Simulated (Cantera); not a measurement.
An adiabatic, constant-volume homogeneous reactor starts with C2H4 : O2 : N2 = 1 : 6.25 : 23.5 (molar parts), equivalence ratio 0.48, at 1798 K and 24000 Pa.

Computed with Cantera and GRI-Mech 3.0 (53 species, 325 reactions). GRI-Mech 3.0 was tuned for natural gas; its chemistry of ethylene as a main component is partial and can be far from experiment.

Predict: time of steepest temperature rise; temperature at 1.00 s; equilibrium temperature; x(O2) at 1.00 s; x(OH) at 1.00 s; x(CO) at 1.00 s.


- time of steepest temperature rise = 61.7 µs
- temperature at 1.00 s = 2665 K
- equilibrium temperature = 2665 K
- x(O2) at 1.00 s = 0.0936 (gas-phase equilibrium 0.0936)
- x(OH) at 1.00 s = 0.0173 (gas-phase equilibrium 0.0173)
- x(CO) at 1.00 s = 0.0198 (gas-phase equilibrium 0.0198)
